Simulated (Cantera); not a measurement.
Charge: 1 mol CF4, 0.47 mol HCl, 8.4 mol H2, at 850 K and 0.00760 bar.

Equilibrium computed with Cantera from the NASA thermochemical tables; the gas is ideal and each condensed phase is pure. The numbers say what is thermodynamically allowed, not how fast it happens.

```csv
species,before,after
H2,0.586,0.678
HF,0.369,0.277
HCl,0.0433,0.0433
CH4,0.00163,0.00217
"C(graphite), mol",0.982,0.976
```
Gas species are given as mole fractions.

### Question
Which change was made?
(A) CF4 replaced by CHF3
(B) pressure from 0.00760 bar to 0.350 bar
(C) temperature from 850 K to 2600 K
(D) temperature from 850 K to 2825 K

### Answer
A, CF4 replaced by CHF3
